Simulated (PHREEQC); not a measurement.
PHREEQC input (ion-association model, wateq4f.dat):

```
SOLUTION 1
  temp 25
  units mol/kgw
  pH 7 charge
  F 0.1372
  N(-3) 0.0684
  Si 0.0002
  As(5) 0.00064
  Cl 6.5e-05
  C(4) 1 CO2(g) -3.4
END
```

Output (species under 1e-12 mol/kgw left out):

```
Initial solution 1.

-----------------------------Solution composition------------------------------

	Elements           Molality       Moles

	As(5)             6.400e-04   6.400e-04
	C(4)              1.335e-05   1.335e-05  Equilibrium with CO2(g)
	Cl                6.500e-05   6.500e-05
	F                 1.372e-01   1.372e-01
	N(-3)             6.840e-02   6.840e-02
	Si                2.000e-04   2.000e-04

----------------------------Description of solution----------------------------

                                       pH  =   3.164      Charge balance
                                       pe  =   4.000
                        Activity of water  =   0.997
                 Ionic strength (mol/kgw)  =   6.942e-02
                       Mass of water (kg)  =   1.000e+00
                 Total alkalinity (eq/kg)  =  -6.950e-02
                       Total CO2 (mol/kg)  =   1.335e-05
                       Temperature (°C)  =  25.00
                  Electrical balance (eq)  =  -8.077e-18
 Percent error, 100*(Cat-|An|)/(Cat+|An|)  =  -0.00
                               Iterations  =  20
                                  Total H  = 1.113560e+02
                                  Total O  = 5.550880e+01

----------------------------Distribution of species----------------------------

                                               Log       Log       Log    mole V
   Species          Molality    Activity  Molality  Activity     Gamma  cm³/mol

   H+              8.166e-04   6.862e-04    -3.088    -3.164    -0.076      0.00
   OH-             1.844e-11   1.454e-11   -10.734   -10.837    -0.103     (0)
   H2O             5.551e+01   9.968e-01     1.744    -0.001     0.000     18.07
As(5)         6.400e-04
   H2AsO4-         5.775e-04   4.632e-04    -3.238    -3.334    -0.096     (0)
   H3AsO4          6.242e-05   6.343e-05    -4.205    -4.198     0.007     (0)
   HAsO4-2         1.128e-07   4.670e-08    -6.948    -7.331    -0.383     (0)
C(4)          1.335e-05
   CO2             1.334e-05   1.355e-05    -4.875    -4.868     0.007     (0)
   HCO3-           1.081e-08   8.756e-09    -7.966    -8.058    -0.092     (0)
Cl            6.500e-05
   Cl-             6.500e-05   5.138e-05    -4.187    -4.289    -0.102     (0)
F             1.372e-01
   F-              5.778e-02   4.556e-02    -1.238    -1.341    -0.103     (0)
   HF              4.615e-02   4.689e-02    -1.336    -1.329     0.007     (0)
   HF2-            1.040e-02   8.198e-03    -1.983    -2.086    -0.103     (0)
   H2F2            5.640e-03   5.731e-03    -2.249    -2.242     0.007     (0)
   SiF6-2          2.000e-04   8.431e-05    -3.699    -4.074    -0.375     (0)
N(-3)         6.840e-02
   NH4+            6.840e-02   5.487e-02    -1.165    -1.261    -0.096     (0)
   NH3             4.556e-08   4.556e-08    -7.341    -7.341     0.000     (0)
Si            2.000e-04
   SiF6-2          2.000e-04   8.431e-05    -3.699    -4.074    -0.375     (0)

------------------------------Saturation indices-------------------------------

  Phase               SI** log IAP   log K(298 K,   1 atm)

  As2O5(cr)       -16.62     -8.39    8.23  As2O5
  Chalcedony      -10.00    -13.55   -3.55  SiO2
  CO2(g)           -3.40     -4.87   -1.47  CO2
  Cristobalite     -9.97    -13.55   -3.59  SiO2
  H2(g)           -14.33    -17.48   -3.15  H2
  H2O(g)           -1.51     -0.00    1.51  H2O
  NH3(g)           -9.11     -7.34    1.77  NH3
  O2(g)           -54.54    -57.43   -2.89  O2
  Quartz           -9.57    -13.55   -3.98  SiO2
  Silicagel       -10.54    -13.55   -3.02  SiO2
  SiO2(a)         -10.84    -13.55   -2.71  SiO2

**For a gas, SI = log10(fugacity). Fugacity = pressure * phi / 1 atm.
  For ideal gases, phi = 1.
```

This is a speciation only: nothing precipitates in the calculation. Species that the database lacks are ignored. wateq4f.dat counts part of the HF as a dimer, H2F2, which phreeqc.dat doesn't know; its constant is uncertain. SiF6-2 is the database's only silicon fluoride. Rows of some solids may be left out of the saturation table. The pe isn't typed and stays at its default of 4, so the indices of metals, sulfur and redox gases mean little.
